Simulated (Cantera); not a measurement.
A freely propagating, adiabatic, planar premixed flame of C2H4 : O2 : N2 = 1 : 4.17 : 15.7 (molar parts), equivalence ratio 0.72, unburnt at 500 K and 188 Torr; mixture-averaged transport, grid criteria slope 0.08 and curve 0.16, no radiation.

Detailed kinetics in Cantera: GRI-Mech 3.0 (53 species, 325 reactions). GRI-Mech 3.0 was tuned for natural gas; its chemistry of ethylene as a main component is partial and can be far from experiment. Burning velocities carry a grid error of a few per cent, more on coarse grids.

Task: How do the results move with these cheaper or finer settings: unity-Lewis-number transport; multicomponent transport; multicomponent+Soret transport; grid criteria slope 0.5, curve 1; grid criteria slope 0.25, curve 0.5; grid criteria slope 0.03, curve 0.06?

Result: 
| setting | laminar burning velocity | thermal thickness | peak x(C2H6) | peak x(CH2O) | grid points |
|---|---|---|---|---|---|
| as above | 165 cm/s | 1.05 mm | 0.000192 | 0.00123 | 152 |
| unity-Lewis-number transport | 117 cm/s | 1.14 mm | 4.15e-5 | 0.000943 | 136 |
| multicomponent transport | 165 cm/s | 1.06 mm | 0.000190 | 0.00123 | 152 |
| multicomponent+Soret transport | 163 cm/s | 1.06 mm | 0.000171 | 0.00123 | 152 |
| grid criteria slope 0.5, curve 1 | 173 cm/s | 1.18 mm | 0.000168 | 0.00122 | 51 |
| grid criteria slope 0.25, curve 0.5 | 170 cm/s | 1.10 mm | 0.000182 | 0.00123 | 74 |
| grid criteria slope 0.03, curve 0.06 | 164 cm/s | 1.03 mm | 0.000197 | 0.00123 | 380 |
The base run took around 16 core-seconds (rough).
Unity Lewis numbers drop preferential diffusion, which matters most where H2 and H carry the flame; Soret adds thermal diffusion.
